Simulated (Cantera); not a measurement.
Premixed flame

A freely propagating, adiabatic, planar premixed flame of C2H4 : O2 : N2 = 1 : 2.5 : 9.4 (molar parts), equivalence ratio 1.2, unburnt at 425 K and 0.133 bar; unity-Lewis-number transport, grid criteria slope 0.08 and curve 0.16, no radiation.

Computed with Cantera and GRI-Mech 3.0 (53 species, 325 reactions). GRI-Mech 3.0 was tuned for natural gas; its chemistry of ethylene as a main component is partial and can be far from experiment. Unity Lewis numbers drop preferential diffusion, which matters most where H2 and H carry the flame. Burning velocities carry a grid error of a few per cent, more on coarse grids.

```csv
z (mm),T (K),u (m/s),x C2H4,x O2,x C2H2,x C2H,x CO,x CH2CO
-5.41,425,1.22,0.0775,0.194,6.89e-8,<1e-8,1.99e-6,7.54e-8
-3.60,426,1.22,0.0775,0.194,1.16e-6,<1e-8,3.36e-5,1.27e-6
-2.70,428,1.23,0.0773,0.193,7.45e-6,<1e-8,0.000216,8.15e-6
-1.80,463,1.33,0.0756,0.190,8.48e-5,<1e-8,0.00245,9.29e-5
-0.901,884,2.58,0.0523,0.148,0.00112,<1e-8,0.0313,0.00125
-0.450,1352,4.06,0.0241,0.0960,0.00258,5.13e-7,0.0662,0.00246
0,1732,5.33,0.00475,0.0517,0.00263,6.74e-6,0.0921,0.00137
0.450,1901,5.89,0.000330,0.0285,0.000630,5.18e-6,0.0964,0.000260
0.901,1939,6.01,1.11e-5,0.0200,5.02e-5,6.19e-7,0.0902,2.37e-5
1.80,1958,6.07,1.23e-8,0.0159,1.71e-7,<1e-8,0.0809,1.16e-7
3.60,1975,6.12,<1e-8,0.0143,<1e-8,<1e-8,0.0761,<1e-8
7.21,2000,6.18,<1e-8,0.0136,<1e-8,<1e-8,0.0750,<1e-8
14.4,2040,6.28,<1e-8,0.0127,<1e-8,<1e-8,0.0746,<1e-8
```
x: mole fraction of selected species; z is measured from the peak of heat release.

- laminar burning velocity = 122 cm/s
- thermal thickness = 1.80 mm
- peak x(C2H2) = 0.00306
- peak x(C2H) = 8.21e-6
- peak x(CO) = 0.0970
- peak x(CH2CO) = 0.00247
